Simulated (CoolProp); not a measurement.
A single-stage vapour-compression cycle with 1-butene: evaporating at 282.15 K (dew point), condensing at 343.15 K (bubble point), superheat 2 K, subcooling 5 K, compressor efficiency 0.85, no pressure losses. Each further row changes one setting.

Model: reference Helmholtz-energy equation of state, Lemmon 2005, in CoolProp. It is a short technical equation, of lower accuracy than the large ones.

```tsv
case	cooling COP	pressure ratio	discharge temperature (K)	refrigerating effect (kJ/kg)	volumetric capacity (kJ/m³)
as stated	(withheld)	5.41	349.3	247	1100
evaporating temperature 287.15 K	3.44	4.58	348.4	253	1330
condensing temperature 338.15 K	(withheld)	4.83	344.5	259	1160
subcooling 10 K	3.18	5.41	349.3	259	1160
superheat 12 K	(withheld)	5.41	(withheld)	(withheld)	1130
compressor efficiency 0.75	(withheld)	5.41	(withheld)	247	1100
```

What belongs in the gaps?


- as stated, cooling COP: 3.02
- condensing temperature 338.15 K, cooling COP: 3.41
- superheat 12 K, cooling COP: 3.08
- superheat 12 K, discharge temperature (K): 359.0
- superheat 12 K, refrigerating effect (kJ/kg): 262
- compressor efficiency 0.75, cooling COP: 2.67
- compressor efficiency 0.75, discharge temperature (K): 354.7
